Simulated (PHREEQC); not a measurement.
0.01 mol of SiO2(a) (SiO2) is brought to equilibrium with 1 kg of water holding 10 mmol/kgw NaCl, at 25 °C, the pH being set by adding NaOH or HCl. O2 is buffered at 0.21 atm. The system is closed to CO2. Names ending in (a), (am) or -a are amorphous solids. Solids allowed: SiO2(a). Others were left out.

Equilibrium calculation in PHREEQC: ion-association model, wateq4f.dat.

Question: Predict H3SiO4- (mol/kgw), H2SiO4-2 (mol/kgw) at pH = 5.6, 6.4, 8.8.

Answer: 
```json
[
 {"pH": "5.6", "H3SiO4- (mol/kgw)": "1.26e-7", "H2SiO4-2 (mol/kgw)": "0"},
 {"pH": "6.4", "H3SiO4- (mol/kgw)": "7.97e-7", "H2SiO4-2 (mol/kgw)": "1.83e-13"},
 {"pH": "8.8", "H3SiO4- (mol/kgw)": "0.000200", "H2SiO4-2 (mol/kgw)": "1.16e-8"}
]
```

Species that the database lacks are ignored.
